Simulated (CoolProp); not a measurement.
Acetone at 293.15 K and 0.0148 MPa is throttled through a valve to 0.00961 MPa with no heat exchange. Each further row changes one setting.

Computed with CoolProp (reference Helmholtz-energy equation of state, Lemmon 2006). It is a short technical equation, of lower accuracy than the large ones.

```tsv
case	temperature change (K)	final density (kg/m³)
as stated	?	?
outlet pressure 0.00288 MPa	-1.9	?
outlet pressure 0.0125 MPa	-0.4	0.302
```

### Question
Some entries are withheld; supply them.

### Answer

- as stated, temperature change (K): -0.8
- as stated, final density (kg/m³): 0.232
- outlet pressure 0.00288 MPa, final density (kg/m³): 0.0693
